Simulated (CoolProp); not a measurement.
A single-stage vapour-compression cycle with the fluid: evaporating at 300.15 K (dew point), condensing at 354.15 K (bubble point), superheat 0 K, subcooling 8 K, compressor efficiency 0.6, no pressure losses. The same conditions are run with several fluids, on thermodynamics alone (safety and materials aside).

Computed with CoolProp (reference Helmholtz-energy equation of state of each fluid (R1234yf: Lemmon 2022; isopentane: Lemmon 2006; R365MFC: Lemmon 2016; sulfur dioxide: Gao 2016; isohexane: Lemmon 2006; n-pentane: Thol 2019)).

| fluid | cooling COP | pressure ratio | discharge temperature (K) | refrigerating effect (kJ/kg) | volumetric capacity (kJ/m³) |
|---|---|---|---|---|---|
| R1234yf | … | … | 362.7 | 73.6 | 2950 |
| isopentane | 2.71 | … | 355.1 | 233 | … |
| R365MFC | … | 5.88 | 354.2 | 128 | 484 |
| sulfur dioxide | 2.80 | 4.39 | 459.6 | 288 | 3330 |
| isohexane | 2.75 | 6.13 | 354.2 | … | … |
| n-pentane | 2.75 | 5.13 | 357.3 | 252 | 556 |

Fill in the missing entries.


- R1234yf, cooling COP: 2.09
- R1234yf, pressure ratio: 3.56
- isopentane, pressure ratio: 4.76
- isopentane, volumetric capacity (kJ/m³): 692
- R365MFC, cooling COP: 2.68
- isohexane, refrigerating effect (kJ/kg): 237
- isohexane, volumetric capacity (kJ/m³): 256

The compression ends wet for: R365MFC; isohexane.
